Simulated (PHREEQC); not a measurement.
Part of a PHREEQC output (ion-association model, phreeqc.dat) (species under 1e-09 mol/kgw left out):

```
Initial solution 1.

-----------------------------Solution composition------------------------------

	Elements           Molality       Moles

	Cl                5.200e-02   5.200e-02
	F                 3.000e-03   3.000e-03
	K                 5.200e-02   5.200e-02
	S(6)              2.300e-01   2.300e-01
	Zn                2.300e-01   2.300e-01

----------------------------Description of solution----------------------------

                                       pH  =   3.167      Charge balance
                                       pe  =   4.000
    Specific Conductance (µS/cm,  20°C)  = 15800
                        Density (g/cm³)  =   1.03785
                               Volume (L)  =   1.00310
                        Activity of water  =   0.993
                 Ionic strength (mol/kgw)  =   5.042e-01
                       Mass of water (kg)  =   1.000e+00
                 Total alkalinity (eq/kg)  =  -3.000e-03
                       Temperature (°C)  =  20.00
                  Electrical balance (eq)  =  -7.683e-10
 Percent error, 100*(Cat-|An|)/(Cat+|An|)  =  -0.00
                               Iterations  =  11
                                  Total H  = 1.110154e+02
                                  Total O  = 5.642622e+01

----------------------------Distribution of species----------------------------

                                               Log       Log       Log    mole V
   Species          Molality    Activity  Molality  Activity     Gamma  cm³/mol

   H+              8.889e-04   6.805e-04    -3.051    -3.167    -0.116      0.00
   H2O             5.551e+01   9.930e-01     1.744    -0.003     0.000     18.05
Cl            5.200e-02
   Cl-             4.928e-02   3.210e-02    -1.307    -1.493    -0.186     18.51
   ZnCl+           2.613e-03   1.703e-03    -2.583    -2.769    -0.186    -20.54
   ZnCl2           4.993e-05   5.608e-05    -4.302    -4.251     0.050    112.53
   ZnCl3-          3.007e-06   1.959e-06    -5.522    -5.708    -0.186     13.16
   ZnCl4-2         1.397e-07   3.028e-08    -6.855    -7.519    -0.664    148.39
   ZnOHCl          3.406e-08   3.826e-08    -7.468    -7.417     0.050     (0)
F             3.000e-03
   F-              1.653e-03   1.048e-03    -2.782    -2.980    -0.198     -0.78
   HF              8.711e-04   9.783e-04    -3.060    -3.010     0.050     12.26
   ZnF+            4.657e-04   3.425e-04    -3.332    -3.465    -0.134     (0)
   HF2-            5.130e-06   3.772e-06    -5.290    -5.423    -0.134     22.42
K             5.200e-02
   K+              4.765e-02   3.074e-02    -1.322    -1.512    -0.190      9.39
   KSO4-           4.355e-03   3.019e-03    -2.361    -2.520    -0.159     34.57
S(6)          2.300e-01
   ZnSO4           7.561e-02   8.492e-02    -1.121    -1.071     0.050     22.58
   SO4-2           7.381e-02   1.527e-02    -1.132    -1.816    -0.684     16.24
   Zn(SO4)2-2      3.750e-02   1.096e-02    -1.426    -1.960    -0.534    -10.87
   KSO4-           4.355e-03   3.019e-03    -2.361    -2.520    -0.159     34.57
   HSO4-           1.235e-03   9.081e-04    -2.908    -3.042    -0.134     40.48
Zn            2.300e-01
   Zn+2            1.138e-01   2.466e-02    -0.944    -1.608    -0.664    -23.92
   ZnSO4           7.561e-02   8.492e-02    -1.121    -1.071     0.050     22.58
   Zn(SO4)2-2      3.750e-02   1.096e-02    -1.426    -1.960    -0.534    -10.87
   ZnCl+           2.613e-03   1.703e-03    -2.583    -2.769    -0.186    -20.54
   ZnF+            4.657e-04   3.425e-04    -3.332    -3.465    -0.134     (0)
   ZnCl2           4.993e-05   5.608e-05    -4.302    -4.251     0.050    112.53
   ZnCl3-          3.007e-06   1.959e-06    -5.522    -5.708    -0.186     13.16
   ZnCl4-2         1.397e-07   3.028e-08    -6.855    -7.519    -0.664    148.39
   ZnOH+           3.649e-08   2.683e-08    -7.438    -7.571    -0.134     (0)
   ZnOHCl          3.406e-08   3.826e-08    -7.468    -7.417     0.050     (0)

------------------------------Saturation indices-------------------------------

  Phase               SI** log IAP   log K(293 K,   1 atm)

  H2(g)           -14.37    -17.46   -3.09  H2
  H2O(g)           -1.64     -0.00    1.63  H2O
  O2(g)           -56.25    -59.10   -2.85  O2
  Sylvite          -3.88     -3.01    0.87  KCl
  Zn(OH)2(e)       -6.78      4.72   11.50  Zn(OH)2

**For a gas, SI = log10(fugacity). Fugacity = pressure * phi / 1 atm.
  For ideal gases, phi = 1.
```

### Question
What share of the Zn does its main species hold, and what mean charge does dissolved Zn carry?

### Answer
Zn+2 holds 49 % of the Zn; over all its species the charge per Zn is 0.68.

Precipitation was switched off in this run. Rows of some solids may be left out of the saturation table. The pe isn't typed and stays at its default of 4, so the indices of metals, sulfur and redox gases mean little. The printed conductance leaves out ions that have no diffusion coefficient in the database.
